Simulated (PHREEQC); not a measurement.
Part of a PHREEQC output (ion-association model, phreeqc.dat) (species under 1e-09 mol/kgw left out):

```
Initial solution 1.

-----------------------------Solution composition------------------------------

	Elements           Molality       Moles

	B                 4.200e-03   4.200e-03
	Cl                1.400e-02   1.400e-02
	Cu(2)             2.100e-03   2.100e-03
	F                 1.680e-02   1.680e-02
	K                 1.400e-02   1.400e-02

----------------------------Description of solution----------------------------

                                       pH  =   3.000      Charge balance
                                       pe  =   4.000
    Specific Conductance (µS/cm,  25°C)  = 2543
                        Density (g/cm³)  =   0.99825
                               Volume (L)  =   1.00337
                        Activity of water  =   0.999
                 Ionic strength (mol/kgw)  =   2.125e-02
                       Mass of water (kg)  =   1.000e+00
                 Total alkalinity (eq/kg)  =  -1.260e-02
                       Temperature (°C)  =  25.00
                  Electrical balance (eq)  =   1.205e-12
 Percent error, 100*(Cat-|An|)/(Cat+|An|)  =   0.00
                               Iterations  =  13
                                  Total H  = 1.110202e+02
                                  Total O  = 5.551009e+01

----------------------------Distribution of species----------------------------

                                               Log       Log       Log    mole V
   Species          Molality    Activity  Molality  Activity     Gamma  cm³/mol

   H+              1.127e-03   9.998e-04    -2.948    -3.000    -0.052      0.00
   H2O             5.551e+01   9.993e-01     1.744    -0.000     0.000     18.07
B             4.200e-03
   BF4-            2.615e-03   2.269e-03    -2.582    -2.644    -0.062     (0)
   H3BO3           1.058e-03   1.063e-03    -2.975    -2.973     0.002     39.23
   BF3OH-          3.509e-04   3.045e-04    -3.455    -3.516    -0.062     (0)
   BF2(OH)2-       1.749e-04   1.518e-04    -3.757    -3.819    -0.062     (0)
   BF(OH)3-        8.921e-07   7.741e-07    -6.050    -6.111    -0.062     (0)
Cl            1.400e-02
   Cl-             1.396e-02   1.207e-02    -1.855    -1.918    -0.063     18.18
   CuCl+           4.430e-05   3.837e-05    -4.354    -4.416    -0.062      0.75
   CuCl2           2.475e-07   2.487e-07    -6.606    -6.604     0.002     31.02
Cu(2)         2.100e-03
   Cu+2            2.010e-03   1.181e-03    -2.697    -2.928    -0.231    -26.29
   CuF+            4.529e-05   3.930e-05    -4.344    -4.406    -0.062     (0)
   CuCl+           4.430e-05   3.837e-05    -4.354    -4.416    -0.062      0.75
   CuCl2           2.475e-07   2.487e-07    -6.606    -6.604     0.002     31.02
   CuOH+           1.363e-08   1.180e-08    -7.866    -7.928    -0.062     (0)
F             1.680e-02
   HF              2.729e-03   2.742e-03    -2.564    -2.562     0.002     12.50
   BF4-            2.615e-03   2.269e-03    -2.582    -2.644    -0.062     (0)
   F-              2.117e-03   1.829e-03    -2.674    -2.738    -0.064     -1.21
   BF3OH-          3.509e-04   3.045e-04    -3.455    -3.516    -0.062     (0)
   BF2(OH)2-       1.749e-04   1.518e-04    -3.757    -3.819    -0.062     (0)
   CuF+            4.529e-05   3.930e-05    -4.344    -4.406    -0.062     (0)
   HF2-            2.217e-05   1.924e-05    -4.654    -4.716    -0.062     22.17
   BF(OH)3-        8.921e-07   7.741e-07    -6.050    -6.111    -0.062     (0)
K             1.400e-02
   K+              1.400e-02   1.210e-02    -1.854    -1.917    -0.063      9.11

------------------------------Saturation indices-------------------------------

  Phase               SI** log IAP   log K(298 K,   1 atm)

  H2(g)           -14.05    -17.15   -3.10  H2
  H2O(g)           -1.50     -0.00    1.50  H2O
  O2(g)           -55.19    -58.08   -2.89  O2
  Sylvite          -4.74     -3.84    0.90  KCl

**For a gas, SI = log10(fugacity). Fugacity = pressure * phi / 1 atm.
  For ideal gases, phi = 1.
```

**Question.** What share of the B does its main species hold, and what mean charge does dissolved B carry?

**Answer.** BF4- holds 62 % of the B; over all its species the charge per B is -0.75.

This is a speciation only: nothing precipitates in the calculation. Species that the database lacks are ignored. Real BF4- forms and hydrolyses slowly; the run takes it at equilibrium. Rows of some solids may be left out of the saturation table. The pe isn't typed and stays at its default of 4, so the indices of metals, sulfur and redox gases mean little. The printed conductance leaves out ions that have no diffusion coefficient in the database.
